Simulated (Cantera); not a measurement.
Predominance diagram of Fe at 1675 K against the partial pressures of O2 and SO2 (log10, bar). Standard-state values (1 bar) from the NASA 1993 polynomials, evaluated with Cantera. Candidates: Fe(δ), FeO(l), FeS(l), Fe2O3(s), Fe3O4(s). Only these pure phases compete in this equilibrium. FeO, FeS: taken at fixed stoichiometry.

Task: Which phase is stable at these pairs, and which metal-bearing vapour leads over it? (-2.9, 0); (-6.2, 0); (-4.4, -3.2); (-4, -13); (-4.7, -9.8); (-2.5, -8.1); (0, 0)

Result: 
```json
[
 {"log p(O2)": "-2.9", "log p(SO2)": "0", "phase": "Fe3O4(s)", "chief vapour": "FeO", "log p (bar)": "-8.3"},
 {"log p(O2)": "-6.2", "log p(SO2)": "0", "phase": "FeO(l)", "chief vapour": "Fe", "log p (bar)": "-7.4"},
 {"log p(O2)": "-4.4", "log p(SO2)": "-3.2", "phase": "Fe3O4(s)", "chief vapour": "FeO", "log p (bar)": "-8.1"},
 {"log p(O2)": "-4", "log p(SO2)": "-13", "phase": "Fe3O4(s)", "chief vapour": "FeO", "log p (bar)": "-8.1"},
 {"log p(O2)": "-4.7", "log p(SO2)": "-9.8", "phase": "Fe3O4(s)", "chief vapour": "FeO", "log p (bar)": "-8.0"},
 {"log p(O2)": "-2.5", "log p(SO2)": "-8.1", "phase": "Fe3O4(s)", "chief vapour": "FeO", "log p (bar)": "-8.4"},
 {"log p(O2)": "0", "log p(SO2)": "0", "phase": "Fe2O3(s)", "chief vapour": "FeO", "log p (bar)": "-8.8"}
]
```
